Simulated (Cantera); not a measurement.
An adiabatic, constant-volume homogeneous reactor starts with C2H4 : O2 : N2 = 1 : 3.7 : 13.9 (molar parts), equivalence ratio 0.81, at 1448 K and 650000 Pa. Integrator tolerance rtol = 1e-08.

Detailed kinetics in Cantera: GRI-Mech 3.0 (53 species, 325 reactions). GRI-Mech 3.0 was tuned for natural gas; its chemistry of ethylene as a main component is partial and can be far from experiment. Above 3000 K some thermodynamic fits are extrapolated.

```tsv
quantity	before	after
time of steepest temperature rise	10.8 µs	32.9 µs
temperature at 5.00 s	3051 K	3016 K
equilibrium temperature	3051 K	3016 K
x(C2H4) at 5.00 s	<1e-12 (gas-phase equilibrium <1e-12)	<1e-12 (gas-phase equilibrium <1e-12)
x(O2) at 5.00 s	0.0397 (gas-phase equilibrium 0.0397)	0.0391 (gas-phase equilibrium 0.0391)
x(H2O2) at 5.00 s	1.21e-6 (gas-phase equilibrium 1.21e-6)	1.20e-6 (gas-phase equilibrium 1.20e-6)
x(O) at 5.00 s	0.00717 (gas-phase equilibrium 0.00717)	0.00615 (gas-phase equilibrium 0.00615)
x(CH2) at 5.00 s	<1e-12 (gas-phase equilibrium <1e-12)	<1e-12 (gas-phase equilibrium <1e-12)
x(CO) at 5.00 s	0.0362 (gas-phase equilibrium 0.0362)	0.0330 (gas-phase equilibrium 0.0330)
x(C2H2) at 5.00 s	<1e-12 (gas-phase equilibrium <1e-12)	<1e-12 (gas-phase equilibrium <1e-12)
```

Question: Which change was made?
A) initial temperature 1448 to 1725 K
B) initial temperature 1448 to 1000 K
C) initial temperature 1448 to 1348 K
D) initial temperature 1448 to 1273 K

Answer: C, initial temperature 1448 to 1348 K
